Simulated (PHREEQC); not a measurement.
3.5 g of hydrous ferric oxide (600 m²/g; 0.2 weak and 0.005 strong sites per Fe, Dzombak-Morel constants, diffuse double layer) in 1 kg of water with 0.1 mol/kgw of an inert sodium salt and 9.7e-05 mol/kgw NaH2PO4, 0.00021 mol/kgw ZnSO4 and 0.0089 mol/kgw CuSO4, at 25 °C; the pH is set by adding NaOH or the inert anion's acid. Oxygen is held at 0.21 atm. CO2 from the air is kept out. No solid was allowed to form.

All values are PHREEQC results (ion-association model, wateq4f.dat), not measurements.

Task: Predict S sorbed (%), Zn sorbed (%), Cu sorbed (%) at pH = 3, 6.5.

Result: 
| pH | S sorbed (%) | Zn sorbed (%) | Cu sorbed (%) |
|---|---|---|---|
| 3 | 35.4 | 0.0 | 0.3 |
| 6.5 | 17.4 | 1.0 | 71.0 |

Along this series the solution becomes supersaturated in solids that the run did not let form, among them Tenorite, Brochantite, Antlerite, Zincite(c), Zn4(OH)6SO4. Species that the database lacks are ignored. H3PO4, which wateq4f.dat lacks, is added to it with the constant of phreeqc.dat. The database has no phosphate complexes of Cu, Zn. The database's constant for dissolved Cu(OH)2 is higher than later reviews accept. The oxide is taken as insoluble; below pH 4 it would dissolve.
